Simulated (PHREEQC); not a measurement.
PHREEQC input (ion-association model, phreeqc.dat):

```
SOLUTION 1
  temp 20
  units mol/kgw
  pH 7 charge
  F 0.2961
  K 0.0061
END
```

Output:

```
Initial solution 1.

-----------------------------Solution composition------------------------------

	Elements           Molality       Moles

	F                 2.961e-01   2.961e-01
	K                 6.100e-03   6.100e-03

----------------------------Description of solution----------------------------

                                       pH  =   1.769      Charge balance
                                       pe  =   4.000
    Specific Conductance (µS/cm,  20°C)  = 6332
                        Density (g/cm³)  =   1.00088
                               Volume (L)  =   1.00528
                        Activity of water  =   0.995
                 Ionic strength (mol/kgw)  =   2.540e-02
                       Mass of water (kg)  =   1.000e+00
                 Total alkalinity (eq/kg)  =  -2.900e-01
                       Temperature (°C)  =  20.00
                  Electrical balance (eq)  =  -9.675e-13
 Percent error, 100*(Cat-|An|)/(Cat+|An|)  =  -0.00
                               Iterations  =   9
                                  Total H  = 1.113024e+02
                                  Total O  = 5.550622e+01

----------------------------Distribution of species----------------------------

                                               Log       Log       Log    mole V
   Species          Molality    Activity  Molality  Activity     Gamma  cm³/mol

   H+              1.930e-02   1.701e-02    -1.714    -1.769    -0.055      0.00
   OH-             4.683e-13   4.002e-13   -12.330   -12.398    -0.068     -4.19
   H2O             5.551e+01   9.947e-01     1.744    -0.002     0.000     18.05
F             2.961e-01
   HF              2.583e-01   2.598e-01    -0.588    -0.585     0.003     12.26
   F-              1.302e-02   1.113e-02    -1.885    -1.953    -0.068     -1.27
   HF2-            1.238e-02   1.064e-02    -1.907    -1.973    -0.066     21.92
H(0)          4.286e-15
   H2              2.143e-15   2.156e-15   -14.669   -14.666     0.003     28.61
K             6.100e-03
   K+              6.100e-03   5.219e-03    -2.215    -2.282    -0.068      8.94
O(0)          0.000e+00
   O2              0.000e+00   0.000e+00   -64.695   -64.693     0.003     29.98

------------------------------Saturation indices-------------------------------

  Phase               SI** log IAP   log K(293 K,   1 atm)

  H2(g)           -11.58    -14.67   -3.09  H2
  H2O(g)           -1.64     -0.00    1.63  H2O
  O2(g)           -61.84    -64.69   -2.85  O2

**For a gas, SI = log10(fugacity). Fugacity = pressure * phi / 1 atm.
  For ideal gases, phi = 1.
```

Precipitation was switched off in this run. Species that the database lacks are ignored. Rows of some solids may be left out of the saturation table. The pe isn't typed and stays at its default of 4, so the indices of metals, sulfur and redox gases mean little. The printed conductance leaves out ions that have no diffusion coefficient in the database.
